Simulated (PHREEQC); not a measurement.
PHREEQC input (ion-association model, phreeqc.dat):

```
SOLUTION 1
  temp 70
  units mol/kgw
  pH 7 charge
  N(5) 0.44
  Cu(2) 0.22
  S(6) 0.23
  Cl 0.012
  Fe(3) 0.004
  C(4) 1 CO2(g) -3.4
END
```

Output:

```
Initial solution 1.

-----------------------------Solution composition------------------------------

	Elements           Molality       Moles

	C(4)              4.626e-06   4.626e-06  Equilibrium with CO2(g)
	Cl                1.200e-02   1.200e-02
	Cu(2)             2.200e-01   2.200e-01
	Fe(3)             4.000e-03   4.000e-03
	N(5)              4.400e-01   4.400e-01
	S(6)              2.300e-01   2.300e-01

----------------------------Description of solution----------------------------

                                       pH  =   0.708      Charge balance
                                       pe  =   4.000
    Specific Conductance (µS/cm,  70°C)  = 207018
                        Density (g/cm³)  =   1.02253
                               Volume (L)  =   1.04101
                        Activity of water  =   0.981
                 Ionic strength (mol/kgw)  =   8.868e-01
                       Mass of water (kg)  =   1.000e+00
                 Total alkalinity (eq/kg)  =  -4.680e-01
                       Total CO2 (mol/kg)  =   4.626e-06
                       Temperature (°C)  =  70.00
                  Electrical balance (eq)  =   3.543e-12
 Percent error, 100*(Cat-|An|)/(Cat+|An|)  =   0.00
                               Iterations  =  14
                                  Total H  = 1.114725e+02
                                  Total O  = 5.774626e+01

----------------------------Distribution of species----------------------------

                                               Log       Log       Log    mole V
   Species          Molality    Activity  Molality  Activity     Gamma  cm³/mol

   H+              2.684e-01   1.960e-01    -0.571    -0.708    -0.136      0.00
   OH-             1.435e-12   8.081e-13   -11.843   -12.093    -0.249     -1.95
   H2O             5.551e+01   9.805e-01     1.744    -0.009     0.000     18.43
C(4)          4.626e-06
   CO2             4.626e-06   5.674e-06    -5.335    -5.246     0.089     36.77
   CuHCO3+         3.415e-10   2.578e-10    -9.467    -9.589    -0.122     (0)
   HCO3-           2.180e-11   1.395e-11   -10.661   -10.855    -0.194     28.48
   (CO2)2          1.523e-12   1.868e-12   -11.817   -11.729     0.089     73.54
   CuCO3           8.554e-16   1.049e-15   -15.068   -14.979     0.089     (0)
   CO3-2           3.162e-20   5.299e-21   -19.500   -20.276    -0.776     -3.64
   Cu(CO3)2-2      2.157e-32   6.999e-33   -31.666   -32.155    -0.489     (0)
Cl            1.200e-02
   Cl-             7.121e-03   4.199e-03    -2.147    -2.377    -0.229     18.95
   CuCl+           4.820e-03   2.826e-03    -2.317    -2.549    -0.232     -3.90
   FeCl+2          4.366e-05   6.704e-06    -4.360    -5.174    -0.814     (0)
   CuCl2           7.929e-06   9.725e-06    -5.101    -5.012     0.089     62.72
   FeCl2+          5.815e-08   3.640e-08    -7.235    -7.439    -0.203     (0)
   CuCl3-          4.940e-10   2.896e-10    -9.306    -9.538    -0.232     (0)
   FeCl3           1.246e-11   1.528e-11   -10.904   -10.816     0.089     (0)
   CuCl4-2         9.813e-14   1.507e-14   -13.008   -13.822    -0.814     (0)
Cu(2)         2.200e-01
   Cu+2            1.957e-01   3.687e-02    -0.709    -1.433    -0.725    -25.71
   CuSO4           1.952e-02   2.394e-02    -1.709    -1.621     0.089     16.49
   CuCl+           4.820e-03   2.826e-03    -2.317    -2.549    -0.232     -3.90
   CuCl2           7.929e-06   9.725e-06    -5.101    -5.012     0.089     62.72
   CuOH+           3.145e-09   1.844e-09    -8.502    -8.734    -0.232     (0)
   CuCl3-          4.940e-10   2.896e-10    -9.306    -9.538    -0.232     (0)
   CuHCO3+         3.415e-10   2.578e-10    -9.467    -9.589    -0.122     (0)
   Cu2(OH)2+2      2.225e-10   7.219e-11    -9.653   -10.142    -0.489     (0)
   CuCl4-2         9.813e-14   1.507e-14   -13.008   -13.822    -0.814     (0)
   Cu(OH)2         1.571e-14   1.927e-14   -13.804   -13.715     0.089     (0)
   CuCO3           8.554e-16   1.049e-15   -15.068   -14.979     0.089     (0)
   Cu(OH)3-        7.695e-27   5.808e-27   -26.114   -26.236    -0.122     (0)
   Cu(CO3)2-2      2.157e-32   6.999e-33   -31.666   -32.155    -0.489     (0)
   Cu(OH)4-2       1.786e-38   5.797e-39   -37.748   -38.237    -0.489     (0)
Fe(3)         4.000e-03
   FeHSO4+2        2.038e-03   6.615e-04    -2.691    -3.179    -0.489     (0)
   FeSO4+          1.547e-03   9.685e-04    -2.810    -3.014    -0.203     (0)
   Fe+3            2.591e-04   1.531e-05    -3.587    -4.815    -1.228     (0)
   Fe(SO4)2-       7.942e-05   5.994e-05    -4.100    -4.222    -0.122     (0)
   FeCl+2          4.366e-05   6.704e-06    -4.360    -5.174    -0.814     (0)
   FeOH+2          3.217e-05   4.940e-06    -4.493    -5.306    -0.814     (0)
   FeCl2+          5.815e-08   3.640e-08    -7.235    -7.439    -0.203     (0)
   Fe(OH)2+        5.634e-08   3.605e-08    -7.249    -7.443    -0.194     (0)
   Fe2(OH)2+4      1.177e-08   1.306e-10    -7.929    -9.884    -1.955     (0)
   FeCl3           1.246e-11   1.528e-11   -10.904   -10.816     0.089     (0)
   Fe(OH)3         1.041e-13   1.277e-13   -12.982   -12.894     0.089     (0)
   Fe3(OH)4+5      3.025e-14   2.666e-17   -13.519   -16.574    -3.055     (0)
   Fe(OH)4-        4.382e-21   2.804e-21   -20.358   -20.552    -0.194     (0)
H(0)          3.005e-13
   H2              1.503e-13   1.843e-13   -12.823   -12.734     0.089     28.58
N(5)          4.400e-01
   NO3-            4.400e-01   2.366e-01    -0.357    -0.626    -0.270     32.80
O(0)          0.000e+00
   O2              0.000e+00   0.000e+00   -54.399   -54.310     0.089     32.79
S(6)          2.300e-01
   HSO4-           1.896e-01   1.431e-01    -0.722    -0.844    -0.122     42.55
   CuSO4           1.952e-02   2.394e-02    -1.709    -1.621     0.089     16.49
   SO4-2           1.716e-02   2.428e-03    -1.766    -2.615    -0.849     20.92
   FeHSO4+2        2.038e-03   6.615e-04    -2.691    -3.179    -0.489     (0)
   FeSO4+          1.547e-03   9.685e-04    -2.810    -3.014    -0.203     (0)
   Fe(SO4)2-       7.942e-05   5.994e-05    -4.100    -4.222    -0.122     (0)

------------------------------Saturation indices-------------------------------

  Phase               SI** log IAP   log K(343 K,   1 atm)

  CO2(g)           -3.40     -5.25   -1.85  CO2	 Pressure   0.0 atm, phi 1.000
  Fe(OH)3(a)       -7.61     -2.72    4.89  Fe(OH)3
  Goethite         -0.32     -2.71   -2.39  FeOOH
  H2(g)            -9.60    -12.73   -3.14  H2
  H2O(g)           -0.52     -0.01    0.51  H2O
  Hematite          1.56     -5.41   -6.97  Fe2O3
  O2(g)           -51.22    -54.31   -3.09  O2

**For a gas, SI = log10(fugacity). Fugacity = pressure * phi / 1 atm.
  For ideal gases, phi = 1.
```

Precipitation was switched off in this run. Examples of supersaturated solids here: Hematite (slow to form). Others may be too. Caution: at this ionic strength the ion-association model is outside its range; a Pitzer model would be the better tool where its parameters exist. At this temperature some constants are extrapolated from 25 °C, and those without enthalpy data are left unchanged. Rows of some solids may be left out of the saturation table. The pe isn't typed and stays at its default of 4, so the indices of metals, sulfur and redox gases mean little. Solids whose constants lack an enthalpy keep their 25 °C log K in the table.
